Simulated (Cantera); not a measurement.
**Reactions in the system Br-Ca-H-O**

Standard-state values (1 bar) from the NASA 1993 polynomials, evaluated with Cantera. Values are per mole of reaction as written; species without (g) are pure solids or liquids, kept so even where they would boil at 1 bar.

Ca(OH)₂ → Ca(g) + H₂(g) + O₂(g)

```json
[
 {"T (K)": "300", "ΔH° (kJ)": "1163.9", "ΔS° (J/K)": "407.2", "ΔG° (kJ)": "1041.7", "log10 K": "-181.38"},
 {"T (K)": "548", "ΔH° (kJ)": "1159.3", "ΔS° (J/K)": "396.5", "ΔG° (kJ)": "942.0", "log10 K": "-89.79"},
 {"T (K)": "598", "ΔH° (kJ)": "1158.0", "ΔS° (J/K)": "394.4", "ΔG° (kJ)": "922.2", "log10 K": "-80.55"},
 {"T (K)": "648", "ΔH° (kJ)": "1156.8", "ΔS° (J/K)": "392.3", "ΔG° (kJ)": "902.5", "log10 K": "-72.75"},
 {"T (K)": "698", "ΔH° (kJ)": "1155.4", "ΔS° (J/K)": "390.3", "ΔG° (kJ)": "883.0", "log10 K": "-66.08"},
 {"T (K)": "748", "ΔH° (kJ)": "1154.0", "ΔS° (J/K)": "388.4", "ΔG° (kJ)": "863.5", "log10 K": "-60.30"}
]
```

3 CaBr₂ + 6 OH(g) → 3 Ca(g) + 6 HBr(g) + 2 O₃(g)

```
T (K)  ΔH° (kJ)  ΔS° (J/K)  ΔG° (kJ)  log10 K
-----  --------  ---------  --------  -------
300      2411.9      642.8    2219.0  -386.36
548      2390.9      591.6    2066.7  -196.99
598      2387.0      584.8    2037.3  -177.96
648      2383.3      578.8    2008.2  -161.88
698      2379.6      573.3    1979.4  -148.13
748      2375.9      568.2    1950.9  -136.23
```
